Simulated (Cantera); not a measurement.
Cantera with NASA thermochemical tables; ideal gases at 1 bar, condensed phases pure. Values are per mole of reaction as written; species without (g) are pure solids or liquids, kept so even where they would boil at 1 bar. VN, VO: taken at fixed stoichiometry.

Q: Between 300 and 2123 K, where is each reaction favourable under standard conditions?
- 2 NO2(g) + 3 H2(g) + 2 VO = 2 VN + 6 OH(g)

A: 
- 2 NO2(g) + 3 H2(g) + 2 VO = 2 VN + 6 OH(g): ΔG° is 529 kJ at 300 K and 153 kJ at 2123 K; it stays positive (K < 1). ΔH° is 445 kJ and ΔS° 138 J/K at 2123 K.
